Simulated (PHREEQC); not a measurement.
PHREEQC input (ion-association model, wateq4f.dat):

```
SOLUTION_SPECIES
  PO4-3 + 3H+ = H3PO4  # constants of phreeqc.dat
    -log_k 21.721
    -delta_h -10.1 kJ
SOLUTION 1
  temp 20
  units mol/kgw
  pH 7 charge
  P 0.0076
  Na 0.0119
  Cl 0.004
  K 0.004
END
```

Output (species under 1e-08 mol/kgw left out):

```
Initial solution 1.

-----------------------------Solution composition------------------------------

	Elements           Molality       Moles

	Cl                4.000e-03   4.000e-03
	K                 4.000e-03   4.000e-03
	Na                1.190e-02   1.190e-02
	P                 7.600e-03   7.600e-03

----------------------------Description of solution----------------------------

                                       pH  =   7.151      Charge balance
                                       pe  =   4.000
                        Activity of water  =   1.000
                 Ionic strength (mol/kgw)  =   2.005e-02
                       Mass of water (kg)  =   1.000e+00
                 Total alkalinity (eq/kg)  =   4.300e-03
                       Temperature (°C)  =  20.00
                  Electrical balance (eq)  =   1.021e-15
 Percent error, 100*(Cat-|An|)/(Cat+|An|)  =   0.00
                               Iterations  =   7
                                  Total H  = 1.110233e+02
                                  Total O  = 5.553662e+01

----------------------------Distribution of species----------------------------

                                               Log       Log       Log    mole V
   Species          Molality    Activity  Molality  Activity     Gamma  cm³/mol

   OH-             1.108e-07   9.615e-08    -6.955    -7.017    -0.062     (0)
   H+              7.928e-08   7.058e-08    -7.101    -7.151    -0.051      0.00
   H2O             5.551e+01   9.995e-01     1.744    -0.000     0.000     18.05
Cl            4.000e-03
   Cl-             4.000e-03   3.473e-03    -2.398    -2.459    -0.061     (0)
K             4.000e-03
   K+              3.981e-03   3.457e-03    -2.400    -2.461    -0.061     (0)
   KHPO4-          1.902e-05   1.667e-05    -4.721    -4.778    -0.057     (0)
Na            1.190e-02
   Na+             1.184e-02   1.034e-02    -1.927    -1.985    -0.059     (0)
   NaHPO4-         5.689e-05   4.986e-05    -4.245    -4.302    -0.057     (0)
P             7.600e-03
   HPO4-2          4.224e-03   2.473e-03    -2.374    -2.607    -0.233     (0)
   H2PO4-          3.300e-03   2.892e-03    -2.481    -2.539    -0.057     (0)
   NaHPO4-         5.689e-05   4.986e-05    -4.245    -4.302    -0.057     (0)
   KHPO4-          1.902e-05   1.667e-05    -4.721    -4.778    -0.057     (0)
   PO4-3           4.760e-08   1.427e-08    -7.322    -7.846    -0.523     (0)
   H3PO4           2.816e-08   2.829e-08    -7.550    -7.548     0.002     (0)

------------------------------Saturation indices-------------------------------

  Phase               SI** log IAP   log K(293 K,   1 atm)

  H2(g)           -22.30    -25.43   -3.13  H2
  H2O(g)           -1.64     -0.00    1.64  H2O
  Halite           -6.02     -4.44    1.57  NaCl
  O2(g)           -40.31    -43.16   -2.85  O2

**For a gas, SI = log10(fugacity). Fugacity = pressure * phi / 1 atm.
  For ideal gases, phi = 1.
```

This is a speciation only: nothing precipitates in the calculation. Complexes and solids missing from the database can't appear. H3PO4, which wateq4f.dat lacks, is added to it with the constant of phreeqc.dat. Rows of some solids may be left out of the saturation table. The pe isn't typed and stays at its default of 4, so the indices of metals, sulfur and redox gases mean little.
